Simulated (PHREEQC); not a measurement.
Predominance of Mn at 25 °C: total Mn 2e-05 mol/kgw, in an inert sodium salt; pH is set by adding NaOH or an inert acid, and the ionic strength runs from 0.0012 to 0.53 mol/kgw over the map. No CO2 enters from the air. The second axis is log10 of total C(4) in mol/kgw; Mn is present as Mn(2), closed to oxygen. Solids allowed: Rhodochrosite, Pyrochroite. Others were left out.  Each point names the form that holds most of the Mn.

Equilibrium calculation in PHREEQC: ion-association model, wateq4f.dat.

Q: At log total C(4) = -4.33, how does the predominant form change with pH (grid from 4 to 13, step 0.75)?

A: Mn+2 at pH 4 to 8.5; Rhodochrosite (solid) at pH 9.25 to 10.75; Pyrochroite (solid) at pH 11.5 to 13.

Q: At log total C(4) = -3.33, how does the predominant form change with pH (grid from 4 to 13, step 0.75)?

A: Mn+2 at pH 4 to 7; Rhodochrosite (solid) at pH 7.75 to 10.75; Pyrochroite (solid) at pH 11.5 to 13.

Phases and species missing from the database can't appear, and slow reactions may keep a real system off this map.
